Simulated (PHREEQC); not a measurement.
0.1 g of hydrous ferric oxide (600 m²/g; 0.2 weak and 0.005 strong sites per Fe, Dzombak-Morel constants, diffuse double layer) in 1 kg of water with 0.1 mol/kgw of an inert sodium salt and 1.5e-06 mol/kgw CdCl2, at 25 °C; the pH is set by adding NaOH or the inert anion's acid. Oxygen is held at 0.21 atm. No CO2 enters from the air. Nothing may precipitate in this run.

Base run: PHREEQC, ion-association model, wateq4f.dat. Each further column changes one thing. The table gives surface charge σ (C/m²).

```json
[
 {"pH": "4", "base": "0.321", "background salt from 0.1 to 0.01 mol/kgw": "0.216", "oxide from 0.1 to 0.5 g/kgw": "0.321", "2.3e-05 mol/kgw CaCl2 added": "0.321"},
 {"pH": "4.5", "base": "0.272", "background salt from 0.1 to 0.01 mol/kgw": "0.160", "oxide from 0.1 to 0.5 g/kgw": "0.273", "2.3e-05 mol/kgw CaCl2 added": "0.273"},
 {"pH": "5", "base": "0.215", "background salt from 0.1 to 0.01 mol/kgw": "0.113", "oxide from 0.1 to 0.5 g/kgw": "0.215", "2.3e-05 mol/kgw CaCl2 added": "0.215"},
 {"pH": "5.5", "base": "0.159", "background salt from 0.1 to 0.01 mol/kgw": "…", "oxide from 0.1 to 0.5 g/kgw": "0.159", "2.3e-05 mol/kgw CaCl2 added": "0.159"},
 {"pH": "6", "base": "0.111", "background salt from 0.1 to 0.01 mol/kgw": "…", "oxide from 0.1 to 0.5 g/kgw": "0.111", "2.3e-05 mol/kgw CaCl2 added": "0.111"},
 {"pH": "6.5", "base": "0.074", "background salt from 0.1 to 0.01 mol/kgw": "…", "oxide from 0.1 to 0.5 g/kgw": "0.074", "2.3e-05 mol/kgw CaCl2 added": "0.074"},
 {"pH": "7.5", "base": "0.023", "background salt from 0.1 to 0.01 mol/kgw": "0.008", "oxide from 0.1 to 0.5 g/kgw": "0.023", "2.3e-05 mol/kgw CaCl2 added": "0.023"},
 {"pH": "8", "base": "0.004", "background salt from 0.1 to 0.01 mol/kgw": "…", "oxide from 0.1 to 0.5 g/kgw": "0.004", "2.3e-05 mol/kgw CaCl2 added": "0.005"},
 {"pH": "8.5", "base": "-0.013", "background salt from 0.1 to 0.01 mol/kgw": "-0.005", "oxide from 0.1 to 0.5 g/kgw": "-0.014", "2.3e-05 mol/kgw CaCl2 added": "-0.011"},
 {"pH": "9", "base": "-0.034", "background salt from 0.1 to 0.01 mol/kgw": "-0.013", "oxide from 0.1 to 0.5 g/kgw": "-0.034", "2.3e-05 mol/kgw CaCl2 added": "-0.029"},
 {"pH": "9.5", "base": "-0.059", "background salt from 0.1 to 0.01 mol/kgw": "…", "oxide from 0.1 to 0.5 g/kgw": "-0.060", "2.3e-05 mol/kgw CaCl2 added": "-0.049"},
 {"pH": "10", "base": "-0.093", "background salt from 0.1 to 0.01 mol/kgw": "…", "oxide from 0.1 to 0.5 g/kgw": "-0.094", "2.3e-05 mol/kgw CaCl2 added": "-0.076"}
]
```

Q: What belongs in the gaps?

A: 
- 5.5, background salt from 0.1 to 0.01 mol/kgw: 0.077
- 6, background salt from 0.1 to 0.01 mol/kgw: 0.050
- 6.5, background salt from 0.1 to 0.01 mol/kgw: 0.031
- 8, background salt from 0.1 to 0.01 mol/kgw: 0.002
- 9.5, background salt from 0.1 to 0.01 mol/kgw: -0.024
- 10, background salt from 0.1 to 0.01 mol/kgw: -0.040
